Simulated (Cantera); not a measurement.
Input: 1 mol FeCl3, a varied amount of H2O, 12 mol N2, at 4.40 Pa.

Method: chemical equilibrium by Gibbs-energy minimisation in Cantera with the NASA 1993 tables (ideal gas, pure condensed phases). Candidate condensed phases: Fe, FeCl2, FeCl3, FeO, Fe(OH)2, Fe(OH)3, Fe2O3, Fe3O4, H2O, NH4Cl; 37 gas species. Mutual solubility and eutectic melting of coexisting phases are not modelled. Condensed phases not in the tables: FeOCl. The numbers say what is thermodynamically allowed, not how fast it happens.

Stable condensed phases, one row left out:

```
T in K \ n(H2O) in mol
         1.2 1.3 1.5 1.8   2 2.3 2.7 3.1 3.5 4.1 4.7 5.4
   1473    A   A   A   A   A   A   A   A   A   A   A   A
   1398    A   A   A   A   A   A   A   A   A   A   A   A
   1323    A   A   A   A   A   A   A   A   A   A   A   A
   1248    A   A   A   A   A   A   A   A   A   A   A   A
   1173    B   C   C   C   C   C   C   C   C   C   C   C
   1098    B   B   B   B   B   B   B   B   B   C   C   C
    948    B   B   B   B   B   B   B   B   B   B   B   B
    873    B   B   B   B   B   B   B   B   B   B   B   B
    798    B   B   B   B   B   B   B   B   B   B   B   B
```

A: Fe3O4; B: Fe2O3; C: Fe2O3 + Fe3O4.

Give the row for 1023 K.

1.2: Fe2O3; 1.3: Fe2O3; 1.5: Fe2O3; 1.8: Fe2O3; 2: Fe2O3; 2.3: Fe2O3; 2.7: Fe2O3; 3.1: Fe2O3; 3.5: Fe2O3; 4.1: Fe2O3; 4.7: Fe2O3; 5.4: Fe2O3.
